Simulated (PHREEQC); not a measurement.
Part of a PHREEQC output (ion-association model, wateq4f.dat) (species under 1e-09 mol/kgw left out):

```
Initial solution 1.

-----------------------------Solution composition------------------------------

	Elements           Molality       Moles

	B                 3.700e-03   3.700e-03
	S(6)              3.900e-03   3.900e-03
	Si                1.700e-04   1.700e-04

----------------------------Description of solution----------------------------

                                       pH  =   2.213      Charge balance
                                       pe  =   4.000
                        Activity of water  =   1.000
                 Ionic strength (mol/kgw)  =   9.475e-03
                       Mass of water (kg)  =   1.000e+00
                 Total alkalinity (eq/kg)  =  -7.800e-03
                       Temperature (°C)  =  20.00
                  Electrical balance (eq)  =   1.013e-15
 Percent error, 100*(Cat-|An|)/(Cat+|An|)  =   0.00
                               Iterations  =  10
                                  Total H  = 1.110320e+02
                                  Total O  = 5.553360e+01

----------------------------Distribution of species----------------------------

                                               Log       Log       Log    mole V
   Species          Molality    Activity  Molality  Activity     Gamma  cm³/mol

   H+              6.687e-03   6.123e-03    -2.175    -2.213    -0.038      0.00
   H2O             5.551e+01   9.998e-01     1.744    -0.000     0.000     18.05
B             3.700e-03
   H3BO3           3.700e-03   3.708e-03    -2.432    -2.431     0.001     (0)
S(6)          3.900e-03
   SO4-2           2.787e-03   1.884e-03    -2.555    -2.725    -0.170     (0)
   HSO4-           1.113e-03   1.008e-03    -2.954    -2.997    -0.043     (0)
Si            1.700e-04
   H4SiO4          1.700e-04   1.704e-04    -3.770    -3.769     0.001     (0)

------------------------------Saturation indices-------------------------------

  Phase               SI** log IAP   log K(293 K,   1 atm)

  Chalcedony       -0.16     -3.77   -3.61  SiO2
  Cristobalite     -0.11     -3.77   -3.66  SiO2
  H2(g)           -12.43    -15.55   -3.13  H2
  H2O(g)           -1.64     -0.00    1.64  H2O
  O2(g)           -60.06    -62.91   -2.85  O2
  Quartz            0.29     -3.77   -4.06  SiO2
  Silicagel        -0.69     -3.77   -3.07  SiO2
  SiO2(a)          -1.01     -3.77   -2.75  SiO2

**For a gas, SI = log10(fugacity). Fugacity = pressure * phi / 1 atm.
  For ideal gases, phi = 1.
```

Question: What share of the S does its main species hold, and what mean charge does dissolved S carry?

Answer: SO4-2 holds 71 % of the S; over all its species the charge per S is -1.71.

Precipitation was switched off in this run. Examples of supersaturated solids here: Quartz (slow to form). Others may be too. Species that the database lacks are ignored. Rows of some solids may be left out of the saturation table. The pe isn't typed and stays at its default of 4, so the indices of metals, sulfur and redox gases mean little.
